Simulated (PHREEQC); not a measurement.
Synthetic water in mg/kgw, 60 °C, pH 2.06, pe 9.6: Na 153; K 0.0248; Ca 952; Mg 6.88; Cl 352; S(6) as SO4 3960; Mn(2) 0.474.

Na is adjusted to close the charge balance.
Valence states are taken as typed.

Computed with PHREEQC (ion-association model, wateq4f.dat).

Q: Give the saturation index SI = log(IAP/K) of Gypsum (CaSO4:2H2O), Epsomite (MgSO4:7H2O), Halite (NaCl), before anything precipitates. Which could form?

A: Gypsum +0.16; Epsomite -4.61; Halite -5.65. Supersaturated: Gypsum. (pH 2.06.)

Constants without temperature data keep their 25 °C values here.

A positive SI says that a solid can form, not how fast.
